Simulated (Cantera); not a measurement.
What does this Cantera script print?

```python
import numpy as np
import cantera as ct

gas_names = """
    C CCL CCLF3 CCL2 CCL2F2 CCL3 CCL3F CCL4 CF CF2 CF3 CF4 CH CHCL CHCLF2 CHCL2F CHCL3 CHF3 CH2 CH2CLF
    CH2CL2 CH2F2 CH3 CH3CL CH3F CH4 C2 C2CL2 C2CL4 C2CL6 C2F2 C2F4 C2H C2HCL C2HF C2H2,acetylene
    C2H2,vinylidene C2H3,vinyl C2H4 C2H5 C2H6 C3 C3H3,propargyl C3H4,allene C3H4,propyne C3H4,cyclo-
    C3H5,allyl C3H6,propylene C3H6,cyclo- C3H7,n-propyl C3H7,i-propyl C3H8 C4 C4H2 C4H4,1,3-cyclo-
    C4H6,butadiene C4H6,2-butyne C4H6,cyclo- C4H8,1-butene C4H8,cis2-buten C4H8,tr2-butene
    C4H8,isobutene C4H8,cyclo- C4H9,n-butyl C4H9,i-butyl C4H9,s-butyl C4H9,t-butyl C4H10,isobutane
    C4H10,n-butane C5 C5H6,1,3cyclo- C5H8,cyclo- C5H10,1-pentene C5H10,cyclo- C5H11,pentyl
    C5H11,t-pentyl C5H12,n-pentane C5H12,i-pentane CH3C(CH3)2CH3 C6H2 C6H5,phenyl C6H6 C6H10,cyclo-
    C6H12,1-hexene C6H12,cyclo- C6H13,n-hexyl C7H7,benzyl C7H8 C7H14,1-heptene C7H15,n-heptyl
    C7H16,n-heptane C8H8,styrene C8H10,ethylbenz C8H16,1-octene C8H17,n-octyl C8H18,isooctane
    C8H18,n-octane C9H19,n-nonyl C10H8,naphthale C10H21,n-decyl C12H9,o-bipheny C12H10,bipheny CL CLF
    CLF3 CL2 F F2 H HCL HF H2 H2F2 H3F3 H4F4 H5F5 H6F6 H7F7
""".split()
cond_names = """
    C(gr) C6H6(L) C7H8(L) C8H18(L),n-octa
""".split()


def load(file, names, dense=False):
    # The tables refer to 1 bar. Condensed volumes are neglected.
    table = {s.name: s for s in ct.Species.list_from_file(file)}
    out = []
    for n in names:
        d = dict(table[n].input_data)
        d["thermo"] = dict(d["thermo"], **{"reference-pressure": 1e5})
        if dense:
            d["equation-of-state"] = {"model": "constant-volume", "density": "1e6 g/cm^3"}
        out.append(ct.Species.from_dict(d))
    return out


gas = ct.Solution(thermo="ideal-gas", species=load("nasa_gas.yaml", gas_names))
cond = {s.name: ct.Solution(thermo="fixed-stoichiometry", species=[s], name=s.name)
        for s in load("nasa_condensed.yaml", cond_names, dense=True)}
atoms = {
    'c-C4F8': {'C': 4, 'F': 8},
    'HCl': {'H': 1, 'CL': 1},
    'F2': {'F': 2},
}
top_T = {'C(gr)': 4500}  # K; cautious upper limits of use, not melting points


def equilibrate(T, P, feed):
    n = {}
    for name, mol in feed.items():
        for a, k in atoms[name].items():
            n[a] = n.get(a, 0.0) + k * mol
    gas.TPX = T, P, n
    mass = sum(n.values()) * gas.mean_molecular_weight
    gas.equilibrate("TP")
    valid = [c for c in cond.values() if c.min_temp <= T <= top_T.get(c.name, c.max_temp)]
    mix = ct.Mixture([(gas, mass / gas.mean_molecular_weight)] + [(c, 0.0) for c in valid])
    mix.T, mix.P = T, P
    mix.equilibrate("TP", solver="gibbs", rtol=1e-10, max_steps=50000)
    return mix


results = []
feed = {'c-C4F8': 1, 'HCl': 0.036, 'F2': 0.23}  # mol
P = 100000  # Pa
for T in [2450, 2600, 2750, 2900, 3050, 3200, 3350, 3500]:
    mix = equilibrate(T, P, feed)
    results.append((T, P, feed, dict(zip(mix.species_names, mix.species_moles))))
    x = sorted(zip(gas.X, gas.species_names), reverse=True)
    print(f"T = {T:g} K  P = {P:g} Pa  gas = {mix.phase_moles(0):.4g} mol")
    print("   x: " + "  ".join(f"{s} {v:.3e}" for v, s in x if v > 0.001))
    print("   condensed (mol): " + ("  ".join(f"{mix.phase(i).name} {mix.phase_moles(i):.4g}"
          for i in range(1, mix.n_phases) if mix.phase_moles(i) > 1e-12) or "none"))
```

It prints:

```
T = 2450 K  P = 100000 Pa  gas = 2.503 mol
   x: CF4 7.153e-01  CF2 1.936e-01  F 3.452e-02  CF3 2.677e-02  HF 1.437e-02  CL 1.380e-02
   condensed (mol): C(gr) 1.654
T = 2600 K  P = 100000 Pa  gas = 2.887 mol
   x: CF4 5.047e-01  CF2 3.504e-01  F 7.774e-02  CF3 3.870e-02  HF 1.246e-02  CL 1.216e-02  CF 3.410e-03
   condensed (mol): C(gr) 1.408
T = 2750 K  P = 100000 Pa  gas = 3.529 mol
   x: CF2 5.073e-01  CF4 2.714e-01  F 1.483e-01  CF3 4.254e-02  HF 1.019e-02  CL 1.005e-02  CF 9.700e-03
   condensed (mol): C(gr) 1.065
T = 2900 K  P = 100000 Pa  gas = 4.321 mol
   x: CF2 5.803e-01  F 2.402e-01  CF4 1.054e-01  CF3 3.452e-02  CF 2.240e-02  HF 8.326e-03  CL 8.255e-03
   condensed (mol): C(gr) 0.7863
T = 3050 K  P = 100000 Pa  gas = 5.038 mol
   x: CF2 5.478e-01  F 3.398e-01  CF 4.353e-02  CF4 3.161e-02  CF3 2.192e-02  HF 7.138e-03  CL 7.102e-03
   condensed (mol): C(gr) 0.7379
T = 3200 K  P = 100000 Pa  gas = 5.664 mol
   x: CF2 4.542e-01  F 4.355e-01  CF 7.418e-02  CF3 1.189e-02  CF4 8.134e-03  HF 6.344e-03  CL 6.328e-03  C3 2.290e-03
   condensed (mol): C(gr) 0.8428
T = 3350 K  P = 100000 Pa  gas = 6.307 mol
   x: F 5.153e-01  CF2 3.405e-01  CF 1.135e-01  C3 8.680e-03  CF3 5.721e-03  CL 5.688e-03  HF 5.684e-03  CF4 1.876e-03
   condensed (mol): C(gr) 0.8849
T = 3500 K  P = 100000 Pa  gas = 7.093 mol
   x: F 5.631e-01  CF2 2.292e-01  CF 1.566e-01  C3 2.921e-02  CL 5.061e-03  HF 5.028e-03  C2 3.273e-03  C 2.970e-03  CF3 2.406e-03  C5 1.954e-03
   condensed (mol): C(gr) 0.4698
```

Method: chemical equilibrium by Gibbs-energy minimisation in Cantera with the NASA 1993 tables (ideal gas, pure condensed phases). The feed counts by its element totals alone. The tables' values for C2F4 are old estimates; treat these amounts as uncertain. Gases not in the tables: C2F6 and larger saturated fluorocarbons.
